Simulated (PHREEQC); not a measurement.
**Hard or scaling water (model solution)**

Dissolve 3.45 mmol/kgw CaCl2 and 16 mmol/kgw Na2HPO4 at 25 °C. Closed to the air; pH follows from the charge balance.

Computed with PHREEQC (ion-association model, wateq4f.dat).

Problem. Give the saturation index SI = log(IAP/K) of Hydroxyapatite (Ca5(PO4)3OH), Halite (NaCl), before anything precipitates. Which could form?

Solution. Hydroxyapatite +13.05; Halite -5.41. Supersaturated: Hydroxyapatite. (pH 8.19.)

H3PO4, which wateq4f.dat lacks, is added to it with the constant of phreeqc.dat.

A positive SI says that a solid can form, not how fast.
